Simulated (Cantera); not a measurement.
What does this Cantera script print?

```python
import numpy as np
import cantera as ct

gas_names = """
    C CCL CCL2 CCL3 CCL4 C2 C2CL2 C2CL4 C2CL6 C3 C4 C5 CL CL2
""".split()
cond_names = """
    C(gr)
""".split()


# ... load() reads the species with a 1 bar reference pressure and builds the phases ...
atoms = {
    'CCl4': {'C': 1, 'CL': 4},
}
top_T = {'C(gr)': 4500}  # K; cautious upper limits of use, not melting points


# ... equilibrate(T, P, feed) seeds the gas with the atoms and calls Mixture.equilibrate('TP', solver="vcs", rtol=1e-11, max_steps=5000) ...
results = []
feed = {'CCl4': 1}  # mol
T = 3423  # K
P = 2900  # Pa
mix = equilibrate(T, P, feed)
results.append((T, P, feed, dict(zip(mix.species_names, mix.species_moles))))
print(gas.report(threshold=0.001))
for i in range(1, mix.n_phases):
    print(f"{mix.phase(i).name:16s} {mix.phase_moles(i):12.5e} mol")
```

Output:

```
       temperature   3423 K
          pressure   2900 Pa
           density   0.0035368 kg/m^3
  mean mol. weight   34.709 kg/kmol
   phase of matter   gas

                          1 kg             1 kmol
                     ---------------   ---------------
          enthalpy        7.5508e+06        2.6208e+08  J
   internal energy        6.7308e+06        2.3362e+08  J
           entropy            7509.5        2.6065e+05  J/K
    Gibbs function       -1.8154e+07       -6.3013e+08  J
 heat capacity c_p            679.74             23593  J/K
 heat capacity c_v             440.2             15279  J/K

                      mass frac. Y      mole frac. X     chem. pot. / RT
                     ---------------   ---------------   ---------------
                 C         0.0095562          0.027616           -4.7927
                C2         0.0091178          0.013174           -9.5855
                C3           0.05782          0.055696           -14.378
                CL           0.92158           0.90233            -23.33
     [  +10 minor]         0.0019258         0.0011862

C(gr)             0.00000e+00 mol
```

Cantera equilibrium calculation (NASA polynomials, part measured and part estimated; ideal gas, pure solids and liquids). The tables' values for CCl are old estimates; treat these amounts as uncertain.
